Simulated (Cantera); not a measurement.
A Cantera script and what it prints.

```python
import numpy as np
import cantera as ct

gas_names = """
    CL CL2 H HCL H2 N NH NH2 NH3 N2 N2H2 N2H4 Ti TiCL TiCL2 TiCL3 TiCL4
""".split()
cond_names = """
    NH4CL(a) NH4CL(b) Ti(a) Ti(b) Ti(L) TiCL2(s) TiCL3(s) TiCL4(L) TiN(s) TiN(L)
""".split()


# ... load() reads the species with a 1 bar reference pressure and builds the phases ...
atoms = {
    'TiCl4': {'Ti': 1, 'CL': 4},
    'NH3': {'N': 1, 'H': 3},
}
top_T = {'TiCL2(s)': 1300, 'TiCL3(s)': 1000}  # K; cautious upper limits of use, not melting points


# ... equilibrate(T, P, feed) seeds the gas with the atoms and calls Mixture.equilibrate('TP', solver="vcs", rtol=1e-11, max_steps=5000) ...
results = []
feed = {'TiCl4': 1, 'NH3': 7.5}  # mol
P = 1333.22  # Pa
for T in [1098, 1198, 1298, 1398, 1498, 1598, 1698, 1798, 1898]:
    mix = equilibrate(T, P, feed)
    results.append((T, P, feed, dict(zip(mix.species_names, mix.species_moles))))
    x = sorted(zip(gas.X, gas.species_names), reverse=True)
    print(f"T = {T:g} K  P = {P:g} Pa  gas = {mix.phase_moles(0):.4g} mol")
    print("   x: " + "  ".join(f"{s} {v:.3e}" for v, s in x if v > 0.0001))
    print("   condensed (mol): " + ("  ".join(f"{mix.phase(i).name} {mix.phase_moles(i):.4g}"
          for i in range(1, mix.n_phases) if mix.phase_moles(i) > 1e-12) or "none"))
```

It prints:

```
T = 1098 K  P = 1333.22 Pa  gas = 16.49 mol
   x: H2 5.633e-01  HCL 2.377e-01  N2 1.977e-01  TiCL4 1.039e-03  TiCL3 2.259e-04
   condensed (mol): TiN(s) 0.9791
T = 1198 K  P = 1333.22 Pa  gas = 16.49 mol
   x: H2 5.628e-01  HCL 2.384e-01  N2 1.976e-01  TiCL4 6.747e-04  TiCL3 4.650e-04
   condensed (mol): TiN(s) 0.9812
T = 1298 K  P = 1333.22 Pa  gas = 16.5 mol
   x: H2 5.629e-01  HCL 2.381e-01  N2 1.977e-01  TiCL3 8.436e-04  TiCL4 4.610e-04
   condensed (mol): TiN(s) 0.9785
T = 1398 K  P = 1333.22 Pa  gas = 16.5 mol
   x: H2 5.634e-01  HCL 2.370e-01  N2 1.979e-01  TiCL3 1.384e-03  TiCL4 3.272e-04
   condensed (mol): TiN(s) 0.9716
T = 1498 K  P = 1333.22 Pa  gas = 16.5 mol
   x: H2 5.642e-01  HCL 2.351e-01  N2 1.982e-01  TiCL3 2.092e-03  TiCL4 2.388e-04  H 1.118e-04
   condensed (mol): TiN(s) 0.961
T = 1598 K  P = 1333.22 Pa  gas = 16.5 mol
   x: H2 5.653e-01  HCL 2.324e-01  N2 1.986e-01  TiCL3 2.948e-03  H 3.466e-04  TiCL4 1.776e-04  TiCL2 1.394e-04  CL 1.128e-04
   condensed (mol): TiN(s) 0.9461
T = 1698 K  P = 1333.22 Pa  gas = 16.51 mol
   x: H2 5.664e-01  HCL 2.288e-01  N2 1.991e-01  TiCL3 3.904e-03  H 9.425e-04  TiCL2 4.592e-04  CL 2.961e-04  TiCL4 1.333e-04
   condensed (mol): TiN(s) 0.9257
T = 1798 K  P = 1333.22 Pa  gas = 16.53 mol
   x: H2 5.674e-01  HCL 2.236e-01  N2 1.997e-01  TiCL3 4.864e-03  H 2.297e-03  TiCL2 1.295e-03  CL 6.932e-04
   condensed (mol): TiN(s) 0.8965
T = 1898 K  P = 1333.22 Pa  gas = 16.58 mol
   x: H2 5.679e-01  HCL 2.161e-01  N2 2.005e-01  TiCL3 5.663e-03  H 5.101e-03  TiCL2 3.171e-03  CL 1.466e-03
   condensed (mol): TiN(s) 0.8519
```

Cantera equilibrium calculation (NASA polynomials, part measured and part estimated; ideal gas, pure solids and liquids). The tables' values for TiCl2 are old estimates; treat these amounts as uncertain. TiN: taken at fixed stoichiometry.
